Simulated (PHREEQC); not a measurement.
Synthetic water in mg/L, 30 °C, pH 3.13, pe 10.7:

```json
[
 {"constituent": "Na", "mg/L": "2160"},
 {"constituent": "K", "mg/L": "124"},
 {"constituent": "Ca", "mg/L": "68.1"},
 {"constituent": "Mg", "mg/L": "445"},
 {"constituent": "Cl", "mg/L": "1240"},
 {"constituent": "S(6) as SO4", "mg/L": "5090"},
 {"constituent": "Ba", "mg/L": "2.75"},
 {"constituent": "Al", "mg/L": "6.25"},
 {"constituent": "Pb", "mg/L": "55"},
 {"constituent": "N(5) as NO3", "mg/L": "2.55"}
]
```

Valence states are taken as typed.

The numbers come from PHREEQC with the ion-association model, phreeqc.dat.

Precipitation was switched off in this run.

Order these Pb species by the share of Pb that they hold, largest first: Pb+2, PbCl2, PbCl+, PbSO4, Pb(SO4)2-2.

PbSO4 (51 %), Pb+2 (26 %), PbCl+ (13 %), Pb(SO4)2-2 (9.8 %), PbCl2 (0.35 %)

The pH is 3.13 and the ionic strength 0.161 mol/kgw. The solution is supersaturated, for example in Barite, Anglesite, so a real one may precipitate; this is no full list. Complexes and solids missing from the database can't appear.
